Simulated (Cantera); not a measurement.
Predominance diagram of Ti at 1625 K against the partial pressures of O2 and N2 (log10, bar). Cantera with NASA thermochemical tables; ideal gases at 1 bar, condensed phases pure. Candidates: Ti(β), TiN(s), TiO(s), TiO2(rutile), Ti2O3(s), Ti3O5(s), Ti4O7(s). Only these pure phases compete in this equilibrium. TiN, TiO: taken at fixed stoichiometry. Not in the tables: Magnéli phases beyond Ti4O7, Ti2N.

```
log p(N2) \ log p(O2)
        columns: -21, -19.9, -18.8, -17.7, -16.6, -15.5, -14.4, -13.3, -12.2, -11.1, -9.9, -8.8, -7.7, -6.6, -5.5, -4.4, -3.3, -2.2, -1.1, 0
      0  A A A A A A B C D D D D D D D D D D D D
   -1.6  A A A A A B B C D D D D D D D D D D D D
   -3.1  A A A A E B B C D D D D D D D D D D D D
   -4.7  A A A E E B B C D D D D D D D D D D D D
   -6.2  A A E E E B B C D D D D D D D D D D D D
   -7.8  F F E E E B B C D D D D D D D D D D D D
   -9.3  F F E E E B B C D D D D D D D D D D D D
  -10.9  F F E E E B B C D D D D D D D D D D D D
  -12.4  F F E E E B B C D D D D D D D D D D D D
    -14  F F E E E B B C D D D D D D D D D D D D
```

A: TiN(s); B: Ti3O5(s); C: Ti4O7(s); D: TiO2(rutile); E: Ti2O3(s); F: TiO(s).
